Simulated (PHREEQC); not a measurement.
PHREEQC input (ion-association model, wateq4f.dat):

```
SOLUTION 1
  temp 74
  units mmol/kgw
  pH 7 charge
  C(4) 0.12
  Br 0.003
END
```

Output (species under 1e-10 mol/kgw left out):

```
Initial solution 1.

-----------------------------Solution composition------------------------------

	Elements           Molality       Moles

	Br                3.000e-06   3.000e-06
	C(4)              1.200e-04   1.200e-04

----------------------------Description of solution----------------------------

                                       pH  =   5.043      Charge balance
                                       pe  =   4.000
                        Activity of water  =   1.000
                 Ionic strength (mol/kgw)  =   9.084e-06
                       Mass of water (kg)  =   1.000e+00
                 Total alkalinity (eq/kg)  =  -3.000e-06
                       Total CO2 (mol/kg)  =   1.200e-04
                       Temperature (°C)  =  74.00
                  Electrical balance (eq)  =  -1.128e-15
 Percent error, 100*(Cat-|An|)/(Cat+|An|)  =  -0.00
                               Iterations  =   7
                                  Total H  = 1.110124e+02
                                  Total O  = 5.550646e+01

----------------------------Distribution of species----------------------------

                                               Log       Log       Log    mole V
   Species          Molality    Activity  Molality  Activity     Gamma  cm³/mol

   H+              9.084e-06   9.049e-06    -5.042    -5.043    -0.002      0.00
   OH-             2.067e-08   2.059e-08    -7.685    -7.686    -0.002     (0)
   H2O             5.551e+01   1.000e+00     1.744    -0.000     0.000     18.47
Br            3.000e-06
   Br-             3.000e-06   2.988e-06    -5.523    -5.525    -0.002     (0)
C(4)          1.200e-04
   CO2             1.139e-04   1.139e-04    -3.943    -3.943     0.000     (0)
   HCO3-           6.063e-06   6.040e-06    -5.217    -5.219    -0.002     (0)

------------------------------Saturation indices-------------------------------

  Phase               SI** log IAP   log K(347 K,   1 atm)

  CO2(g)           -2.08     -3.94   -1.87  CO2
  H2(g)           -18.09    -21.42   -3.33  H2
  H2O(g)           -0.42     -0.00    0.42  H2O
  O2(g)           -32.86    -35.96   -3.10  O2

**For a gas, SI = log10(fugacity). Fugacity = pressure * phi / 1 atm.
  For ideal gases, phi = 1.
```

This is a speciation only: nothing precipitates in the calculation. Constants without temperature data keep their 25 °C values here. Rows of some solids may be left out of the saturation table. The pe isn't typed and stays at its default of 4, so the indices of metals, sulfur and redox gases mean little. Solids whose constants lack an enthalpy keep their 25 °C log K in the table.
